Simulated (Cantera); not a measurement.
**Stirred combustor or abatement burner**

A perfectly stirred reactor is fed with 2.52 % C2H6, 20.5 % O2, 77.0 % N2, at 0.540 bar; it is adiabatic with a 350 K inlet, and is followed from long to short residence time, starting on the burning branch (τ in s: 0.029, 0.011, 0.0045, 0.0017, 0.00068, 0.00027, 0.0001, 4.1e-05, 1.6e-05).

Cantera simulation using GRI-Mech 3.0 (53 species, 325 reactions); the numbers are that mechanism's predictions, not measurements.

| τ (s) | T (K) | x C2H6 | x O2 | x CH3 | x C2H2 | x CO |
|---|---|---|---|---|---|---|
| 0.029 | 1383 | 1.52e-5 | 0.116 | 3.12e-6 | 8.90e-7 | 0.00164 |
| 0.011 | 1365 | 3.08e-5 | 0.117 | 6.95e-6 | 9.42e-7 | 0.00335 |
| 0.0045 | 1330 | 7.00e-5 | 0.119 | 1.63e-5 | 1.17e-6 | 0.00692 |
| 0.0017 | 350 | 0.0252 | 0.205 | <1e-12 | <1e-12 | <1e-12 |
| 0.00068 | 350 | 0.0252 | 0.205 | <1e-12 | <1e-12 | <1e-12 |
| 0.00027 | 350 | 0.0252 | 0.205 | <1e-12 | <1e-12 | <1e-12 |
| 0.00010 | 350 | 0.0252 | 0.205 | <1e-12 | <1e-12 | <1e-12 |
| 4.1e-5 | 350 | 0.0252 | 0.205 | <1e-12 | <1e-12 | <1e-12 |
| 1.6e-5 | 350 | 0.0252 | 0.205 | <1e-12 | <1e-12 | <1e-12 |
x: mole fraction; the columns are a selection and need not sum to one.
